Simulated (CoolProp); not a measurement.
The fluid at 407 K and 1.33 MPa is throttled through a valve to 0.773 MPa with no heat exchange. The same conditions are run with several fluids, on thermodynamics alone (safety and materials aside).

Computed with CoolProp (reference Helmholtz-energy equation of state of each fluid (R236EA: Rui 2013; isobutene: Lemmon 2005; R1234yf: Lemmon 2022; propyne: Polt 1992; dry air: Lemmon 2000)). The equations of Platzer and Polt are older, rougher fits. Blends and air are pseudo-pure fits.

Problem. Rank R236EA, isobutene, R1234yf, propyne, dry air by temperature change (K), highest first.

Solution. dry air (-0.6), R1234yf (-4.4), propyne (-5.3), R236EA (-5.7), isobutene (-6.1)

```tsv
fluid	final density (kg/m³)
R236EA	38.8
isobutene	14.2
R1234yf	28.0
propyne	9.75
dry air	6.62
```
